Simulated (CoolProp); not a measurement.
CF3OCH3 (HFE-143m) along the isotherm 420 K: fugacity coefficient from the reference equation and from simpler models built on Tc = 377.9 K, pc = 3.645 MPa, ω = 0.289; each cubic takes its own stable root.

Values from CoolProp's reference Helmholtz-energy equation of state, Akasaka 2012.

```csv
p (MPa),phase,reference
0.554,gas,0.9619
1.11,gas,0.9245
1.66,gas,0.8882
2.22,gas,0.8519
2.77,gas,0.8170
3.32,gas,0.7827
3.88,supercritical,0.7483
4.43,supercritical,0.7152
4.98,supercritical,0.6827
5.54,supercritical,0.6504
6.09,supercritical,0.6199
6.65,supercritical,0.5906
7.2,supercritical,0.5642
```

Q: How far does each simpler model (van der Waals, Peng-Robinson) lie from the reference over these 13 states: mean and median of the absolute difference, and the worst?

A: 
- van der Waals: mean 0.8 %, median 0.8 %, worst +1.5 % at 420 K and 3.32 MPa
- Peng-Robinson: mean 0.6 %, median 0.6 %, worst -0.9 % at 420 K and 3.88 MPa
